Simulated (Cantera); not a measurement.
## Adiabatic ignition

An adiabatic, constant-volume homogeneous reactor starts with 5.06 % CH4, 0.759 % CO, 23.3 % O2, 70.9 % N2, at 1800 K and 1000000 Pa.

Cantera simulation using GRI-Mech 3.0 (53 species, 325 reactions); the numbers are that mechanism's predictions, not measurements.

```tsv
t (s)	T (K)	P (bar)	x CH4	x CO	x O2	x NO	x H2O2	x CH2O
2.00e-6	1800	10.00	0.0504	0.00759	0.233	1.06e-11	2.62e-7	3.29e-5
5.70e-6	1803	10.0	0.0491	0.00766	0.232	1.09e-10	1.27e-6	0.000475
1.62e-5	2895	16.3	<1e-12	0.00983	0.124	0.000566	1.76e-6	1.34e-10
4.62e-5	2906	16.3	<1e-12	0.00824	0.122	0.00577	1.87e-6	1.11e-10
0.000132	2890	16.2	<1e-12	0.00794	0.117	0.0158	1.79e-6	1.03e-10
0.000375	2873	16.1	<1e-12	0.00765	0.112	0.0255	1.71e-6	9.57e-11
0.00107	2869	16.1	<1e-12	0.00759	0.111	0.0276	1.70e-6	9.41e-11
0.00304	2869	16.1	<1e-12	0.00759	0.111	0.0276	1.70e-6	9.41e-11
0.00866	2869	16.1	<1e-12	0.00759	0.111	0.0276	1.70e-6	9.41e-11
0.0247	2869	16.1	<1e-12	0.00759	0.111	0.0276	1.70e-6	9.41e-11
0.0702	2869	16.1	<1e-12	0.00759	0.111	0.0276	1.70e-6	9.41e-11
0.200	2869	16.1	<1e-12	0.00759	0.111	0.0276	1.70e-6	9.41e-11
```
x: mole fraction; the columns are a selection and need not sum to one.

```json
{
 "time_of_steepest_temperature_rise": "12.4 µs",
 "temperature at 0.200 s": "2869 K",
 "equilibrium_temperature": "2869 K",
 "x(CH4) at 0.200 s": "<1e-12 (gas-phase equilibrium <1e-12)",
 "x(CO) at 0.200 s": "0.00759 (gas-phase equilibrium 0.00759)",
 "x(O2) at 0.200 s": "0.111 (gas-phase equilibrium 0.111)"
}
```
